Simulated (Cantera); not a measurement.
Reactions in the system Cl-O-Ti

Source: NASA polynomial tables (part measured, part estimated), evaluated in Cantera. Values are per mole of reaction as written; species without (g) are pure solids or liquids, kept so even where they would boil at 1 bar. TiO: taken at fixed stoichiometry.

TiCl4(g) + O(g) + TiO → 2 TiOCl2(g)

| T (K) | ΔH° (kJ) | ΔS° (J/K) | ΔG° (kJ) | log10 K |
|---|---|---|---|---|
| 300 | -34.5 | 91.2 | -61.8 | 10.77 |
| 400 | -35.9 | 87.0 | -70.7 | 9.24 |
| 450 | -36.7 | 85.2 | -75.0 | 8.71 |
| 500 | -37.5 | 83.4 | -79.3 | 8.28 |
| 550 | -38.4 | 81.8 | -83.4 | 7.92 |
| 600 | -39.3 | 80.3 | -87.4 | 7.61 |
| 650 | -40.2 | 78.9 | -91.4 | 7.35 |
| 700 | -41.1 | 77.5 | -95.3 | 7.11 |
| 750 | -42.1 | 76.1 | -99.2 | 6.91 |
| 800 | -43.1 | 74.9 | -102.9 | 6.72 |

4 TiO2 + 2 TiCl3 → Ti3O5 + 3 TiOCl2(g)

| T (K) | ΔH° (kJ) | ΔS° (J/K) | ΔG° (kJ) | log10 K |
|---|---|---|---|---|
| 300 | 1126.6 | 611.4 | 943.2 | -164.22 |
| 400 | 1122.5 | 599.6 | 882.7 | -115.26 |
| 450 | 1120.5 | 594.9 | 852.8 | -98.99 |
| 500 | 1131.3 | 619.1 | 821.7 | -85.84 |
| 550 | 1128.6 | 614.0 | 790.9 | -75.11 |
| 600 | 1125.8 | 609.2 | 760.3 | -66.19 |
| 650 | 1122.9 | 604.6 | 730.0 | -58.66 |
| 700 | 1120.0 | 600.2 | 699.9 | -52.22 |
| 750 | 1117.1 | 596.2 | 669.9 | -46.66 |
| 800 | 1114.1 | 592.4 | 640.2 | -41.80 |
